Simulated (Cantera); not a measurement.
An isothermal, constant-pressure homogeneous reactor starts with 1.65 % C2H4, 1.17 % O2, 97.2 % N2, equivalence ratio 4.2, at 1025 K and 3.60 bar.

Detailed kinetics in Cantera: GRI-Mech 3.0 (53 species, 325 reactions). GRI-Mech 3.0 was tuned for natural gas; its chemistry of ethylene as a main component is partial and can be far from experiment. GRI-Mech 3.0 stops at C3 and has no aromatics, soot or wall deposition, so with more carbon than oxygen in the feed, carbon stays in small species such as C2H2 where larger ones or solid carbon would form.

Q: Predict: x(C2H4) at 8.00 s; x(CH2O) at 8.00 s; x(H2O) at 8.00 s.

A: 
```
Quantity                                             Result
-----------------  ----------------------------------------
x(C2H4) at 8.00 s   0.00759 (gas-phase equilibrium 1.55e-5)
x(CH2O) at 8.00 s  2.61e-7 (gas-phase equilibrium 6.12e-10)
x(H2O) at 8.00 s    0.00872 (gas-phase equilibrium 1.59e-6)
```
